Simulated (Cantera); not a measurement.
Feed: 1 mol C2H2, 0.01 mol O2, 38 mol N2, at 2.90 mbar.

Equilibrium computed with Cantera from the NASA thermochemical tables; the gas is ideal and each condensed phase is pure. Candidate condensed phases: C, C6H6, C7H8, C8H18, H2O; 136 gas species. Kinetics and transport are ignored.

x: gas mole fraction; n: condensed amount in mol.

| T (°C) | x N2 | x H | x H2 | x HCN | x CN | x CO | n C(graphite) |
|---|---|---|---|---|---|---|---|
| 1002 | 0.974 | 2.19e-6 | 0.0256 | 2.57e-5 | [?] | 0.000513 | 1.98 |
| 1102 | 0.974 | 1.02e-5 | 0.0256 | 6.37e-5 | [?] | 0.000513 | 1.98 |
| 1202 | 0.974 | 3.85e-5 | 0.0255 | 0.000139 | [?] | 0.000513 | 1.97 |
| 1302 | 0.974 | 0.000123 | 0.0254 | 0.000275 | [?] | 0.000513 | 1.97 |
| 1402 | 0.973 | 0.000342 | 0.0252 | 0.000499 | [?] | 0.000512 | 1.96 |
| 1502 | 0.973 | 0.000846 | 0.0248 | 0.000842 | [?] | 0.000512 | 1.95 |
| 1602 | 0.972 | 0.00188 | 0.0240 | 0.00133 | [?] | 0.000512 | 1.93 |
| 1702 | 0.971 | 0.00382 | 0.0226 | 0.00198 | [?] | 0.000512 | 1.90 |
| 1802 | 0.969 | 0.00708 | 0.0205 | 0.00276 | [?] | 0.000511 | 1.86 |
| 1902 | 0.966 | 0.0120 | 0.0175 | 0.00361 | [?] | 0.000509 | 1.82 |
| 2002 | 0.962 | 0.0185 | 0.0137 | 0.00438 | [?] | 0.000508 | 1.78 |
| 2102 | 0.958 | 0.0257 | 0.00966 | 0.00490 | [?] | 0.000506 | 1.73 |

Question: Complete the blanks.

Answer: 
- 1002, x CN: 3.41e-12
- 1102, x CN: 6.89e-11
- 1202, x CN: 9.21e-10
- 1302, x CN: 8.84e-9
- 1402, x CN: 6.46e-8
- 1502, x CN: 3.76e-7
- 1602, x CN: 1.81e-6
- 1702, x CN: 7.42e-6
- 1802, x CN: 2.65e-5
- 1902, x CN: 8.40e-5
- 2002, x CN: 0.000240
- 2102, x CN: 0.000627
